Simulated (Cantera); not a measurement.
Reactions in the system N-O-Zr

Cantera with NASA thermochemical tables; ideal gases at 1 bar, condensed phases pure. Values are per mole of reaction as written; species without (g) are pure solids or liquids, kept so even where they would boil at 1 bar.

ZrO₂(g) + 2 N₂(g) → Zr + 2 N₂O(g)

| T (K) | ΔH° (kJ) | ΔS° (J/K) | ΔG° (kJ) | log10 K | condensed phases |
|---|---|---|---|---|---|
| 550 | 450.4 | -175.9 | 547.2 | -51.96 | Zr(α) |
| 650 | 451.5 | -174.1 | 564.7 | -45.38 | Zr(α) |
| 750 | 452.8 | -172.2 | 582.0 | -40.53 | Zr(α) |
| 850 | 454.4 | -170.2 | 599.1 | -36.82 | Zr(α) |
| 950 | 456.2 | -168.2 | 616.0 | -33.87 | Zr(α) |
| 1050 | 458.2 | -166.2 | 632.7 | -31.48 | Zr(α) |
| 1150 | 464.3 | -160.8 | 649.2 | -29.49 | Zr(β) |
| 1250 | 466.2 | -159.3 | 665.2 | -27.80 | Zr(β) |
| 1350 | 468.1 | -157.8 | 681.1 | -26.35 | Zr(β) |
| 1450 | 470.1 | -156.3 | 696.8 | -25.10 | Zr(β) |
| 1550 | 472.2 | -154.9 | 712.3 | -24.01 | Zr(β) |
